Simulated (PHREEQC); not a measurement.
Part of a PHREEQC output (ion-association model, phreeqc.dat) (species under 1e-09 mol/kgw left out):

```
Initial solution 1.

-----------------------------Solution composition------------------------------

	Elements           Molality       Moles

	B                 1.860e-03   1.860e-03
	F                 3.648e-02   3.648e-02
	N(-3)             1.200e-02   1.200e-02
	S(6)              2.400e-04   2.400e-04
	Si                8.400e-04   8.400e-04

----------------------------Description of solution----------------------------

                                       pH  =   2.885      Charge balance
                                       pe  =   4.000
    Specific Conductance (µS/cm,  20°C)  = 1570
                        Density (g/cm³)  =   0.99877
                               Volume (L)  =   1.00223
                        Activity of water  =   0.999
                 Ionic strength (mol/kgw)  =   1.447e-02
                       Mass of water (kg)  =   1.000e+00
                 Total alkalinity (eq/kg)  =  -2.496e-02
                       Temperature (°C)  =  20.00
                  Electrical balance (eq)  =  -1.618e-14
 Percent error, 100*(Cat-|An|)/(Cat+|An|)  =  -0.00
                               Iterations  =  10
                                  Total H  = 1.110766e+02
                                  Total O  = 5.550723e+01

----------------------------Distribution of species----------------------------

                                               Log       Log       Log    mole V
   Species          Molality    Activity  Molality  Activity     Gamma  cm³/mol

   H+              1.445e-03   1.303e-03    -2.840    -2.885    -0.045      0.00
   H2O             5.551e+01   9.993e-01     1.744    -0.000     0.000     18.05
B             1.860e-03
   BF4-            1.813e-03   1.608e-03    -2.742    -2.794    -0.052     (0)
   BF3OH-          4.271e-05   3.788e-05    -4.369    -4.422    -0.052     (0)
   BF2(OH)2-       3.429e-06   3.041e-06    -5.465    -5.517    -0.052     (0)
   H3BO3           9.063e-07   9.093e-07    -6.043    -6.041     0.001     38.83
   BF(OH)3-        3.071e-09   2.724e-09    -8.513    -8.565    -0.052     (0)
F             3.648e-02
   HF              1.414e-02   1.419e-02    -1.849    -1.848     0.001     12.26
   F-              8.975e-03   7.936e-03    -2.047    -2.100    -0.053     -1.31
   BF4-            1.813e-03   1.608e-03    -2.742    -2.794    -0.052     (0)
   SiF6-2          8.400e-04   5.260e-04    -3.076    -3.279    -0.203     42.55
   HF2-            4.672e-04   4.144e-04    -3.331    -3.383    -0.052     21.89
   BF3OH-          4.271e-05   3.788e-05    -4.369    -4.422    -0.052     (0)
   BF2(OH)2-       3.429e-06   3.041e-06    -5.465    -5.517    -0.052     (0)
   BF(OH)3-        3.071e-09   2.724e-09    -8.513    -8.565    -0.052     (0)
N(-3)         1.200e-02
   NH4+            1.198e-02   1.055e-02    -1.922    -1.977    -0.055     17.86
   NH4SO4-         1.955e-05   1.734e-05    -4.709    -4.761    -0.052     36.12
   NH3             3.208e-09   3.219e-09    -8.494    -8.492     0.001     24.19
S(6)          2.400e-04
   SO4-2           2.041e-04   1.276e-04    -3.690    -3.894    -0.204     14.12
   NH4SO4-         1.955e-05   1.734e-05    -4.709    -4.761    -0.052     36.12
   HSO4-           1.639e-05   1.453e-05    -4.786    -4.838    -0.052     39.99
Si            8.400e-04
   SiF6-2          8.400e-04   5.260e-04    -3.076    -3.279    -0.203     42.55

------------------------------Saturation indices-------------------------------

  Phase               SI** log IAP   log K(293 K,   1 atm)

  Chalcedony       -5.91     -9.52   -3.61  SiO2
  H2(g)           -13.81    -16.90   -3.09  H2
  H2O(g)           -1.63     -0.00    1.63  H2O
  NH3(g)          -10.39     -8.49    1.90  NH3
  O2(g)           -57.37    -60.23   -2.85  O2
  Quartz           -5.47     -9.52   -4.06  SiO2
  SiO2(a)          -6.77     -9.52   -2.75  SiO2

**For a gas, SI = log10(fugacity). Fugacity = pressure * phi / 1 atm.
  For ideal gases, phi = 1.
```

**Question.** What share of the S does its main species hold, and what mean charge does dissolved S carry?

**Answer.** SO4-2 holds 85 % of the S; over all its species the charge per S is -1.85.

No solid was allowed to form. SiF6-2 is the database's only silicon fluoride. Real BF4- forms and hydrolyses slowly; the run takes it at equilibrium. Rows of some solids may be left out of the saturation table. The pe isn't typed and stays at its default of 4, so the indices of metals, sulfur and redox gases mean little. The printed conductance leaves out ions that have no diffusion coefficient in the database.
